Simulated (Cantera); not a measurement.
# Dilute partial oxidation

An isothermal, constant-pressure homogeneous reactor starts with 0.338 % C₂H₄, 0.229 % O₂, 99.4 % N₂, equivalence ratio 4.4, at 1400 K and 8250 Torr.

Computed with Cantera and GRI-Mech 3.0 (53 species, 325 reactions). GRI-Mech 3.0 was tuned for natural gas; its chemistry of ethylene as a main component is partial and can be far from experiment. GRI-Mech 3.0 stops at C3 and has no aromatics, soot or wall deposition, so with more carbon than oxygen in the feed, carbon stays in small species such as C2H2 where larger ones or solid carbon would form.

```json
[
 {"t (s)": "3.00e-6", "x C₂H₄": "0.00338", "x O₂": "0.00229", "x CH₂CO": "4.10e-11", "x OH": "7.41e-12", "x CO₂": "<1e-12", "x HCN": "<1e-12"},
 {"t (s)": "1.23e-5", "x C₂H₄": "0.00338", "x O₂": "0.00229", "x CH₂CO": "9.90e-10", "x OH": "8.77e-11", "x CO₂": "<1e-12", "x HCN": "<1e-12"},
 {"t (s)": "5.07e-5", "x C₂H₄": "0.00338", "x O₂": "0.00229", "x CH₂CO": "4.00e-7", "x OH": "2.47e-8", "x CO₂": "1.85e-10", "x HCN": "<1e-12"},
 {"t (s)": "0.000209", "x C₂H₄": "0.00202", "x O₂": "0.00147", "x CH₂CO": "0.000180", "x OH": "1.87e-6", "x CO₂": "3.28e-5", "x HCN": "1.25e-7"},
 {"t (s)": "0.000857", "x C₂H₄": "0.00105", "x O₂": "0.000712", "x CH₂CO": "0.000106", "x OH": "3.08e-7", "x CO₂": "9.06e-5", "x HCN": "2.46e-7"},
 {"t (s)": "0.00352", "x C₂H₄": "0.000485", "x O₂": "0.000301", "x CH₂CO": "3.96e-5", "x OH": "5.04e-8", "x CO₂": "0.000135", "x HCN": "2.98e-7"},
 {"t (s)": "0.0145", "x C₂H₄": "0.000174", "x O₂": "0.000107", "x CH₂CO": "1.16e-5", "x OH": "9.49e-9", "x CO₂": "0.000166", "x HCN": "3.19e-7"},
 {"t (s)": "0.0596", "x C₂H₄": "6.12e-5", "x O₂": "2.90e-5", "x CH₂CO": "2.07e-6", "x OH": "2.39e-9", "x CO₂": "0.000188", "x HCN": "3.26e-7"},
 {"t (s)": "0.245", "x C₂H₄": "4.14e-5", "x O₂": "4.33e-6", "x CH₂CO": "2.35e-7", "x OH": "9.50e-10", "x CO₂": "0.000206", "x HCN": "3.28e-7"},
 {"t (s)": "1.01", "x C₂H₄": "4.11e-5", "x O₂": "3.01e-8", "x CH₂CO": "6.32e-8", "x OH": "7.48e-10", "x CO₂": "0.000240", "x HCN": "3.28e-7"},
 {"t (s)": "4.14", "x C₂H₄": "4.33e-5", "x O₂": "<1e-12", "x CH₂CO": "5.58e-8", "x OH": "6.81e-10", "x CO₂": "0.000330", "x HCN": "3.28e-7"},
 {"t (s)": "17.0", "x C₂H₄": "4.67e-5", "x O₂": "<1e-12", "x CH₂CO": "4.60e-8", "x OH": "5.79e-10", "x CO₂": "0.000416", "x HCN": "3.26e-7"},
 {"t (s)": "70.0", "x C₂H₄": "4.86e-5", "x O₂": "<1e-12", "x CH₂CO": "3.26e-8", "x OH": "4.40e-10", "x CO₂": "0.000348", "x HCN": "3.19e-7"}
]
```
x: mole fraction; the columns are a selection and need not sum to one.

Equilibrium at this temperature and pressure: C₂H₄ 1.08e-6, O₂ <1e-12, CH₂CO 3.70e-10, OH <1e-12, CO₂ 9.83e-9, HCN 0.00207 (gas phase only).
